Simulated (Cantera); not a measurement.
Input: 1 mol PbO, 0.61 mol CH₄, 12 mol N₂, 0.75 mol CO, at 0.930 bar.

Method: chemical equilibrium by Gibbs-energy minimisation in Cantera with the NASA 1993 tables (ideal gas, pure condensed phases). Candidate condensed phases: C, C₆H₆, C₇H₈, C₈H₁₈, H₂O, Pb, PbO, PbO₂, Pb₃O₄; 139 gas species. Gases not in the tables: (PbO)n polymers. Rates play no part. All values below are at 1775 °C.

Base state: N₂ 0.770, CO 0.0816, Pb 0.0640, H₂ 0.0587, H₂O 0.0193, CO₂ 0.00563, H 0.000563, PbO 0.000113 (mole fractions); condensed: gas only.

Problem. What changes in the equilibrium state with this change: pressure from 0.930 bar to 0.100 bar?

Solution. 
```tsv
species	before	after
N₂	0.770	0.770
CO	0.0816	0.0816
Pb	0.0640	0.0640
H	0.000563	0.00171
H₂	0.0587	0.0582
H₂O	0.0193	0.0192
Pb₂	1.69e-5	1.82e-6
OH	2.01e-5	6.13e-5
PbO	0.000113	0.000114
CO₂	0.00563	0.00565
```
